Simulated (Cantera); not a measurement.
**Carbon deposition, reforming and gasification: C2H2 + O2 + N2**

Feed: 1 mol C2H2, 0.01 mol O2, 31 mol N2, equilibrated at 2.18 Torr.

These are equilibrium values from Cantera (NASA tables, ideal gas, pure condensed phases), not measurements of a reactor. Candidate condensed phases: C, C6H6, C7H8, C8H18, H2O; 136 gas species. Equilibrium is a limit: real reactors are often held back by kinetics, nucleation or transport.

```json
[
 {"T (°C)": "1002", "log p N2": "-2.55", "log p H2": "-4.04", "log p H": "-8.15", "log p HCN": "-7.09", "n C(graphite)": "1.98"},
 {"T (°C)": "1102", "log p N2": "-2.55", "log p H2": "-4.04", "log p H": "-7.49", "log p HCN": "-6.69", "n C(graphite)": "1.98"},
 {"T (°C)": "1202", "log p N2": "-2.55", "log p H2": "-4.04", "log p H": "-6.91", "log p HCN": "-6.35", "n C(graphite)": "1.98"},
 {"T (°C)": "1302", "log p N2": "-2.55", "log p H2": "-4.05", "log p H": "-6.40", "log p HCN": "-6.06", "n C(graphite)": "1.97"},
 {"T (°C)": "1402", "log p N2": "-2.55", "log p H2": "-4.05", "log p H": "-5.96", "log p HCN": "-5.80", "n C(graphite)": "1.96"},
 {"T (°C)": "1502", "log p N2": "-2.55", "log p H2": "-4.06", "log p H": "-5.57", "log p HCN": "-5.57", "n C(graphite)": "1.95"},
 {"T (°C)": "1602", "log p N2": "-2.55", "log p H2": "-4.07", "log p H": "-5.22", "log p HCN": "-5.37", "n C(graphite)": "1.93"},
 {"T (°C)": "1702", "log p N2": "-2.55", "log p H2": "-4.09", "log p H": "-4.91", "log p HCN": "-5.20", "n C(graphite)": "1.90"},
 {"T (°C)": "1802", "log p N2": "-2.55", "log p H2": "-4.13", "log p H": "-4.64", "log p HCN": "-5.05", "n C(graphite)": "1.87"},
 {"T (°C)": "1902", "log p N2": "-2.56", "log p H2": "-4.19", "log p H": "-4.41", "log p HCN": "-4.93", "n C(graphite)": "1.83"},
 {"T (°C)": "2002", "log p N2": "-2.56", "log p H2": "-4.29", "log p H": "-4.22", "log p HCN": "-4.84", "n C(graphite)": "1.79"},
 {"T (°C)": "2102", "log p N2": "-2.56", "log p H2": "-4.43", "log p H": "-4.07", "log p HCN": "-4.79", "n C(graphite)": "1.75"}
]
```
log p: log10 of the partial pressure in bar; n: condensed amount in mol.

From 1002 °C to 2102 °C the condensed part is C(graphite). The main C-bearing gas is CO at 1002 °C and HCN at 2102 °C. The share of C in condensed phases is highest at 1002 °C (99.0 %) and lowest at 2102 °C (87.4 %).
